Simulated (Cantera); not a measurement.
What does this Cantera script print?

```python
import numpy as np
import cantera as ct

gas_names = """
    C CF CF2 CF3 CF4 CH CHF3 CH2 CH2F2 CH3 CH3F CH4 C2 C2F2 C2F4 C2H C2HF C2H2,acetylene C2H2,vinylidene
    C2H3,vinyl C2H4 C2H5 C2H6 C3 C3H3,propargyl C3H4,allene C3H4,propyne C3H4,cyclo- C3H5,allyl
    C3H6,propylene C3H6,cyclo- C3H7,n-propyl C3H7,i-propyl C3H8 C4 C4H2 C4H4,1,3-cyclo- C4H6,butadiene
    C4H6,2-butyne C4H6,cyclo- C4H8,1-butene C4H8,cis2-buten C4H8,tr2-butene C4H8,isobutene C4H8,cyclo-
    C4H9,n-butyl C4H9,i-butyl C4H9,s-butyl C4H9,t-butyl C4H10,isobutane C4H10,n-butane C5 C5H6,1,3cyclo-
    C5H8,cyclo- C5H10,1-pentene C5H10,cyclo- C5H11,pentyl C5H11,t-pentyl C5H12,n-pentane C5H12,i-pentane
    CH3C(CH3)2CH3 C6H2 C6H5,phenyl C6H6 C6H10,cyclo- C6H12,1-hexene C6H12,cyclo- C6H13,n-hexyl
    C7H7,benzyl C7H8 C7H14,1-heptene C7H15,n-heptyl C7H16,n-heptane C8H8,styrene C8H10,ethylbenz
    C8H16,1-octene C8H17,n-octyl C8H18,isooctane C8H18,n-octane C9H19,n-nonyl C10H8,naphthale
    C10H21,n-decyl C12H9,o-bipheny C12H10,bipheny F F2 H HF H2 H2F2 H3F3 H4F4 H5F5 H6F6 H7F7
""".split()
cond_names = """
    C(gr) C6H6(L) C7H8(L) C8H18(L),n-octa
""".split()


def load(file, names, dense=False):
    # The tables refer to 1 bar. Condensed volumes are neglected.
    table = {s.name: s for s in ct.Species.list_from_file(file)}
    out = []
    for n in names:
        d = dict(table[n].input_data)
        d["thermo"] = dict(d["thermo"], **{"reference-pressure": 1e5})
        if dense:
            d["equation-of-state"] = {"model": "constant-volume", "density": "1e6 g/cm^3"}
        out.append(ct.Species.from_dict(d))
    return out


gas = ct.Solution(thermo="ideal-gas", species=load("nasa_gas.yaml", gas_names))
cond = {s.name: ct.Solution(thermo="fixed-stoichiometry", species=[s], name=s.name)
        for s in load("nasa_condensed.yaml", cond_names, dense=True)}
atoms = {
    'CHF3': {'C': 1, 'H': 1, 'F': 3},
    'F2': {'F': 2},
}
top_T = {'C(gr)': 4500}  # K; cautious upper limits of use, not melting points


def equilibrate(T, P, feed):
    n = {}
    for name, mol in feed.items():
        for a, k in atoms[name].items():
            n[a] = n.get(a, 0.0) + k * mol
    gas.TPX = T, P, n
    mass = sum(n.values()) * gas.mean_molecular_weight
    gas.equilibrate("TP")
    valid = [c for c in cond.values() if c.min_temp <= T <= top_T.get(c.name, c.max_temp)]
    mix = ct.Mixture([(gas, mass / gas.mean_molecular_weight)] + [(c, 0.0) for c in valid])
    mix.T, mix.P = T, P
    mix.equilibrate("TP", solver="gibbs", rtol=1e-10, max_steps=50000)
    return mix


results = []
feed = {'CHF3': 1, 'F2': 0.11}  # mol
P = 1333.22  # Pa
for T in [2548, 2598, 2648, 2698, 2748, 2798, 2848, 2898, 2948, 2998, 3048, 3098, 3148]:
    mix = equilibrate(T, P, feed)
    results.append((T, P, feed, dict(zip(mix.species_names, mix.species_moles))))

top = {s: max(r[3][s] / sum(r[3][g] for g in gas_names) for r in results) for s in gas_names}
cols = sorted((s for s in top if top[s] > 0.0001), key=lambda s: -top[s])[:6]
seen = [c for c in cond_names if any(r[3].get(c, 0) > 1e-12 for r in results)]
print("log10 of partial pressures in bar; condensed amounts in mol")
print(f"{'T/K':>10s}" + "".join(f"{s[:9]:>10s}" for s in cols + seen))
for T, P, feed, n in results:
    ng = sum(n[g] for g in gas_names)
    print(f"{T:10.4g}" + "".join(f"{np.log10(max(n[s] / ng * P / 1e5, 1e-99)):10.3f}" for s in cols)
          + "".join(f"{n.get(c, 0):10.4g}" for c in seen))
```

It prints:

```
log10 of partial pressures in bar; condensed amounts in mol
       T/K         F        HF       CF2        CF        C3         H     C(gr)
      2548    -2.256    -2.303    -2.599    -3.679    -5.986    -5.693    0.4368
      2598    -2.219    -2.316    -2.668    -3.579    -5.667    -5.509    0.4919
      2648    -2.188    -2.327    -2.747    -3.489    -5.361    -5.326    0.5427
      2698    -2.165    -2.338    -2.832    -3.407    -5.067    -5.143    0.5859
      2748    -2.146    -2.347    -2.924    -3.333    -4.784    -4.962    0.6183
      2798    -2.132    -2.356    -3.021    -3.266    -4.511    -4.783    0.6368
      2848    -2.123    -2.364    -3.123    -3.205    -4.249    -4.606    0.6373
      2898    -2.118    -2.373    -3.228    -3.150    -3.995    -4.432    0.6134
      2948    -2.116    -2.383    -3.338    -3.101    -3.751    -4.261    0.5543
      2998    -2.119    -2.396    -3.452    -3.057    -3.515    -4.095    0.4413
      3048    -2.127    -2.413    -3.573    -3.021    -3.287    -3.935    0.2414
      3098    -2.135    -2.435    -3.710    -3.004    -3.121    -3.783         0
      3148    -2.129    -2.449    -3.867    -3.027    -3.120    -3.644         0
```

Cantera equilibrium calculation (NASA polynomials, part measured and part estimated; ideal gas, pure solids and liquids). Gases not in the tables: C2F6 and larger saturated fluorocarbons.
